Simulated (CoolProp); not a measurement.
A simple Rankine cycle with R1234yf: condensing at 317.15 K, boiler at 2.64 MPa, turbine inlet 395.4 K, turbine efficiency 0.7, pump efficiency 0.8, no recuperator. Each further row changes one setting.

The numbers come from the reference Helmholtz-energy equation of state, Lemmon 2022 in CoolProp.

```tsv
case	thermal efficiency (%)	net work (kJ/kg)	heat in (kJ/kg)	turbine exit temperature (K)	volume ratio over the turbine
as stated	5.8	11.5	198	368.4	2.53
condensing temperature 309.15 K	[?]	14.6	209	363.1	3.13
boiler pressure 1.85 MPa	3.6	[?]	208	381.2	1.69
turbine efficiency 0.6	[?]	9.63	198	370.1	2.55
```

Problem. Some entries are withheld; supply them.

Solution. 
- condensing temperature 309.15 K, thermal efficiency (%): 7.0
- boiler pressure 1.85 MPa, net work (kJ/kg): 7.56
- turbine efficiency 0.6, thermal efficiency (%): 4.9
